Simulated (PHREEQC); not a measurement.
Part of a PHREEQC output (ion-association model, phreeqc.dat) (species under 1e-09 mol/kgw left out):

```
Initial solution 1.

-----------------------------Solution composition------------------------------

	Elements           Molality       Moles

	F                 1.220e-02   1.220e-02
	N(-3)             2.500e-03   2.500e-03
	P                 6.000e-04   6.000e-04
	Si                1.200e-03   1.200e-03

----------------------------Description of solution----------------------------

                                       pH  =   2.810      Charge balance
                                       pe  =   4.000
    Specific Conductance (µS/cm,  40°C)  = 1111
                        Density (g/cm³)  =   0.99242
                               Volume (L)  =   1.00802
                        Activity of water  =   1.000
                 Ionic strength (mol/kgw)  =   5.293e-03
                       Mass of water (kg)  =   1.000e+00
                 Total alkalinity (eq/kg)  =  -1.030e-02
                       Temperature (°C)  =  40.00
                  Electrical balance (eq)  =  -5.597e-14
 Percent error, 100*(Cat-|An|)/(Cat+|An|)  =  -0.00
                               Iterations  =  11
                                  Total H  = 1.110297e+02
                                  Total O  = 5.550891e+01

----------------------------Distribution of species----------------------------

                                               Log       Log       Log    mole V
   Species          Molality    Activity  Molality  Activity     Gamma  cm³/mol

   H+              1.666e-03   1.550e-03    -2.778    -2.810    -0.031      0.00
   H2O             5.551e+01   9.998e-01     1.744    -0.000     0.000     18.16
F             1.220e-02
   HF              3.982e-03   3.987e-03    -2.400    -2.399     0.001     13.06
   F-              1.408e-03   1.299e-03    -2.851    -2.886    -0.035     -1.29
   SiF6-2          1.127e-03   8.238e-04    -2.948    -3.084    -0.136     43.27
   HF2-            2.355e-05   2.174e-05    -4.628    -4.663    -0.035     22.56
N(-3)         2.500e-03
   NH4+            2.500e-03   2.301e-03    -2.602    -2.638    -0.036     18.28
   NH3             2.313e-09   2.315e-09    -8.636    -8.635     0.001     24.80
P             6.000e-04
   H2PO4-          4.800e-04   4.441e-04    -3.319    -3.353    -0.034     32.87
   H3PO4           1.200e-04   1.202e-04    -3.921    -3.920     0.001     48.08
   HPO4-2          2.636e-08   1.927e-08    -7.579    -7.715    -0.136      6.23
Si            1.200e-03
   SiF6-2          1.127e-03   8.238e-04    -2.948    -3.084    -0.136     43.27
   H4SiO4          7.297e-05   7.305e-05    -4.137    -4.136     0.001     51.03

------------------------------Saturation indices-------------------------------

  Phase               SI** log IAP   log K(313 K,   1 atm)

  Chalcedony       -0.75     -4.14   -3.39  SiO2
  H2(g)           -13.70    -16.83   -3.13  H2
  H2O(g)           -1.14     -0.00    1.14  H2O
  NH3(g)          -10.14     -8.64    1.50  NH3
  O2(g)           -51.12    -54.11   -2.98  O2
  Quartz           -0.37     -4.14   -3.77  SiO2
  SiO2(a)          -1.54     -4.14   -2.59  SiO2

**For a gas, SI = log10(fugacity). Fugacity = pressure * phi / 1 atm.
  For ideal gases, phi = 1.
```

Problem. What share of the Si does its main species hold, and what mean charge does dissolved Si carry?

Solution. SiF6-2 holds 94 % of the Si; over all its species the charge per Si is -1.88.

This is a speciation only: nothing precipitates in the calculation. Complexes and solids missing from the database can't appear. Constants without temperature data keep their 25 °C values here. SiF6-2 is the database's only silicon fluoride. Rows of some solids may be left out of the saturation table. The pe isn't typed and stays at its default of 4, so the indices of metals, sulfur and redox gases mean little. The printed conductance leaves out ions that have no diffusion coefficient in the database. Solids whose constants lack an enthalpy keep their 25 °C log K in the table.
